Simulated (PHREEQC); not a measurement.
**Alkaline etch or developer: speciation**

Consider water at 25 °C with 0.012 mol/kgw LiOH and 0.006 mol/kgw Na2CO3. Closed to the air; pH follows from the charge balance.

The numbers come from PHREEQC with the ion-association model, wateq4f.dat.

Task: Give the saturation index SI = log(IAP/K) of Natron (Na2CO3:10H2O), Nahcolite (NaHCO3), before anything precipitates. Which could form?

Result: Natron -5.26; Nahcolite -5.68. All of them are undersaturated. (pH 12.01.)

A positive SI says that a solid can form, not how fast.
